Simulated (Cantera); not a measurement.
Cantera with NASA thermochemical tables; ideal gases at 1 bar, condensed phases pure. Values are per mole of reaction as written; species without (g) are pure solids or liquids, kept so even where they would boil at 1 bar.

3 FeSO4 + 3 FeS2 + 8 O3(g) ⇌ 3 Fe2(SO4)3, with ΔH° = -5582.3 kJ and ΔS° = -1511.1 J/K at 300 K.

**Question.** How far is the shortcut ΔG° ≈ ΔH°(300 K) − T·ΔS°(300 K) from the full temperature-dependent value at 398, 448, 498, 548, 598, 648, 698, 748, 798, 848, 898 K?

**Answer.** 
```json
[
 {"T (K)": "398", "shortcut (kJ)": "-4980.8", "full (kJ)": "-4980.8", "difference (kJ)": "0.0", "difference in log10 K": "0.00"},
 {"T (K)": "448", "shortcut (kJ)": "-4905.3", "full (kJ)": "-4905.4", "difference (kJ)": "0.1", "difference in log10 K": "-0.01"},
 {"T (K)": "498", "shortcut (kJ)": "-4829.7", "full (kJ)": "-4830.0", "difference (kJ)": "0.3", "difference in log10 K": "-0.03"},
 {"T (K)": "548", "shortcut (kJ)": "-4754.2", "full (kJ)": "-4754.9", "difference (kJ)": "0.7", "difference in log10 K": "-0.07"},
 {"T (K)": "598", "shortcut (kJ)": "-4678.6", "full (kJ)": "-4679.9", "difference (kJ)": "1.3", "difference in log10 K": "-0.11"},
 {"T (K)": "648", "shortcut (kJ)": "-4603.1", "full (kJ)": "-4605.1", "difference (kJ)": "2.1", "difference in log10 K": "-0.17"},
 {"T (K)": "698", "shortcut (kJ)": "-4527.5", "full (kJ)": "-4530.6", "difference (kJ)": "3.1", "difference in log10 K": "-0.23"},
 {"T (K)": "748", "shortcut (kJ)": "-4451.9", "full (kJ)": "-4456.2", "difference (kJ)": "4.3", "difference in log10 K": "-0.30"},
 {"T (K)": "798", "shortcut (kJ)": "-4376.4", "full (kJ)": "-4382.1", "difference (kJ)": "5.7", "difference in log10 K": "-0.37"},
 {"T (K)": "848", "shortcut (kJ)": "-4300.8", "full (kJ)": "-4308.2", "difference (kJ)": "7.3", "difference in log10 K": "-0.45"},
 {"T (K)": "898", "shortcut (kJ)": "-4225.3", "full (kJ)": "-4234.4", "difference (kJ)": "9.2", "difference in log10 K": "-0.53"}
]
```
The shortcut ignores the heat-capacity change of the reaction.
